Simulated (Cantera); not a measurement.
Feed: 1 mol C2H2, 1.2 mol NH3, 78 mol H2, equilibrated at 0.133 bar.

Method: chemical equilibrium by Gibbs-energy minimisation in Cantera with the NASA 1993 tables (ideal gas, pure condensed phases). Candidate condensed phases: C, C6H6, C7H8, C8H18; 110 gas species. Ions and electrons are included (thermal ionisation). Equilibrium is a limit: real reactors are often held back by kinetics, nucleation or transport. All values below are at 3727 °C.

Base state: H 0.938, H2 0.0462, C 0.0103, N2 0.00315, CN 0.000816, C2 0.000381, N 0.000273, HCN 0.000192 (mole fractions); condensed: gas only.

**Question.** What changes in the equilibrium state with this change: C2H2 replaced by acetone?

**Answer.** 
```json
[
 {"species": "H", "before": "0.938", "after": "0.933"},
 {"species": "H2", "before": "0.0462", "after": "0.0457"},
 {"species": "C", "before": "0.0103", "after": "0.0101"},
 {"species": "CO", "before": "0", "after": "0.00619"},
 {"species": "C3", "before": "6.87e-5", "after": "6.36e-5"},
 {"species": "C2H2 (acetylene)", "before": "1.22e-5", "after": "1.15e-5"},
 {"species": "C2H", "before": "0.000121", "after": "0.000114"},
 {"species": "C2", "before": "0.000381", "after": "0.000362"}
]
```
The feed counts by its element totals alone. Further candidate phases: H2O.
